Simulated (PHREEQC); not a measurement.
PHREEQC input (ion-association model, wateq4f.dat):

```
SOLUTION 1
  temp 20
  units mol/kgw
  pH 7 charge
  S(6) 0.0078
  Cu(2) 0.0078
  Cl 0.25
END
```

Output (species under 1e-08 mol/kgw left out):

```
Initial solution 1.

-----------------------------Solution composition------------------------------

	Elements           Molality       Moles

	Cl                2.500e-01   2.500e-01
	Cu(2)             7.800e-03   7.800e-03
	S(6)              7.800e-03   7.800e-03

----------------------------Description of solution----------------------------

                                       pH  =   0.717      Charge balance
                                       pe  =   4.000
                        Activity of water  =   0.991
                 Ionic strength (mol/kgw)  =   2.653e-01
                       Mass of water (kg)  =   1.000e+00
                 Total alkalinity (eq/kg)  =  -2.500e-01
                       Temperature (°C)  =  20.00
                  Electrical balance (eq)  =  -7.480e-13
 Percent error, 100*(Cat-|An|)/(Cat+|An|)  =  -0.00
                               Iterations  =   8
                                  Total H  = 1.112624e+02
                                  Total O  = 5.553742e+01

----------------------------Distribution of species----------------------------

                                               Log       Log       Log    mole V
   Species          Molality    Activity  Molality  Activity     Gamma  cm³/mol

   H+              2.434e-01   1.918e-01    -0.614    -0.717    -0.103      0.00
   H2O             5.551e+01   9.914e-01     1.744    -0.004     0.000     18.05
Cl            2.500e-01
   Cl-             2.488e-01   1.722e-01    -0.604    -0.764    -0.160     (0)
   CuCl+           1.036e-03   7.242e-04    -2.985    -3.140    -0.156     (0)
   CuCl2           5.965e-05   6.341e-05    -4.224    -4.198     0.027     (0)
   CuCl3-          5.066e-08   3.541e-08    -7.295    -7.451    -0.156     (0)
Cu(2)         7.800e-03
   Cu+2            6.600e-03   2.004e-03    -2.180    -2.698    -0.518     (0)
   CuCl+           1.036e-03   7.242e-04    -2.985    -3.140    -0.156     (0)
   CuSO4           1.046e-04   1.112e-04    -3.980    -3.954     0.027     (0)
   CuCl2           5.965e-05   6.341e-05    -4.224    -4.198     0.027     (0)
   CuCl3-          5.066e-08   3.541e-08    -7.295    -7.451    -0.156     (0)
S(6)          7.800e-03
   HSO4-           6.635e-03   4.719e-03    -2.178    -2.326    -0.148     (0)
   SO4-2           1.060e-03   2.816e-04    -2.975    -3.550    -0.576     (0)
   CuSO4           1.046e-04   1.112e-04    -3.980    -3.954     0.027     (0)

------------------------------Saturation indices-------------------------------

  Phase               SI** log IAP   log K(293 K,   1 atm)

  Antlerite       -17.08     -8.79    8.29  Cu3(OH)4SO4
  Atacamite       -11.59     -4.02    7.57  Cu2(OH)3Cl
  Brochantite     -25.40    -10.06   15.34  Cu4(OH)6SO4
  Chalcanthite     -3.61     -6.27   -2.66  CuSO4:5H2O
  Cu(OH)2         -10.10     -1.27    8.83  Cu(OH)2
  CuOCuSO4        -19.49     -7.52   11.97  CuO:CuSO4
  CuSO4            -9.49     -6.25    3.24  CuSO4
  H2(g)            -9.43    -12.56   -3.13  H2
  H2O(g)           -1.65     -0.00    1.64  H2O
  Langite         -27.35    -10.07   17.29  Cu4(OH)6SO4:H2O
  Melanothallite   -8.11     -4.23    3.88  CuCl2
  O2(g)           -66.05    -68.90   -2.85  O2
  Tenorite         -9.08     -1.27    7.81  CuO

**For a gas, SI = log10(fugacity). Fugacity = pressure * phi / 1 atm.
  For ideal gases, phi = 1.
```

This is a speciation only: nothing precipitates in the calculation. Rows of some solids may be left out of the saturation table. The pe isn't typed and stays at its default of 4, so the indices of metals, sulfur and redox gases mean little.
